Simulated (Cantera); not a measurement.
A freely propagating, adiabatic, planar premixed flame of 7.75 % C₂H₄, 19.4 % O₂, 72.9 % N₂, equivalence ratio 1.2, unburnt at 575 K and 0.920 bar; multicomponent transport, grid criteria slope 0.08 and curve 0.16, no radiation.

Computed with Cantera and GRI-Mech 3.0 (53 species, 325 reactions). GRI-Mech 3.0 was tuned for natural gas; its chemistry of ethylene as a main component is partial and can be far from experiment. Burning velocities carry a grid error of a few per cent, more on coarse grids.

x: mole fraction of selected species; z is measured from the peak of heat release.

| z (mm) | T (K) | u (m/s) | x C₂H₄ | x O₂ | x C₂H | x CH₃ | x CO | x H₂O₂ |
|---|---|---|---|---|---|---|---|---|
| -0.733 | 575 | 2.61 | 0.0775 | 0.194 | <1e-8 | <1e-8 | 2.05e-7 | <1e-8 |
| -0.489 | 575 | 2.61 | 0.0774 | 0.194 | <1e-8 | 3.45e-8 | 4.53e-6 | 6.67e-8 |
| -0.367 | 576 | 2.62 | 0.0773 | 0.193 | <1e-8 | ___ | ___ | ___ |
| -0.244 | 588 | 2.68 | 0.0768 | 0.192 | <1e-8 | 2.36e-6 | 0.000531 | 7.36e-6 |
| -0.122 | ___ | 3.92 | ___ | ___ | <1e-8 | ___ | ___ | 8.40e-5 |
| -0.0611 | 1283 | 6.10 | 0.0417 | 0.128 | 2.15e-7 | 0.00113 | 0.0449 | 8.59e-5 |
| 0 | 1717 | 8.36 | 0.0132 | 0.0797 | 7.74e-6 | 0.00153 | 0.0832 | 4.87e-6 |
| 0.0611 | 1985 | 9.77 | 0.00164 | 0.0459 | 1.77e-5 | 0.000714 | 0.104 | 6.07e-7 |
| 0.122 | 2085 | 10.3 | 8.62e-5 | 0.0284 | 5.27e-6 | 0.000131 | 0.104 | 2.02e-7 |
| 0.244 | 2128 | 10.4 | 8.84e-8 | 0.0171 | 3.64e-8 | 1.17e-6 | 0.0912 | 1.45e-7 |
| 0.489 | 2165 | 10.6 | <1e-8 | 0.0130 | <1e-8 | <1e-8 | 0.0800 | 1.25e-7 |
| 0.977 | 2211 | 10.7 | <1e-8 | 0.0113 | <1e-8 | <1e-8 | 0.0764 | 1.07e-7 |
| 1.95 | 2274 | 11.0 | <1e-8 | 0.00964 | <1e-8 | <1e-8 | 0.0749 | 8.86e-8 |

**Question.** Fill in the missing entries.

**Answer.** 
- -0.367, x CH₃: 2.41e-7
- -0.367, x CO: 3.87e-5
- -0.367, x H₂O₂: 5.71e-7
- -0.122, T (K): 843
- -0.122, x C₂H₄: 0.0665
- -0.122, x O₂: 0.169
- -0.122, x CH₃: 0.000266
- -0.122, x CO: 0.0138
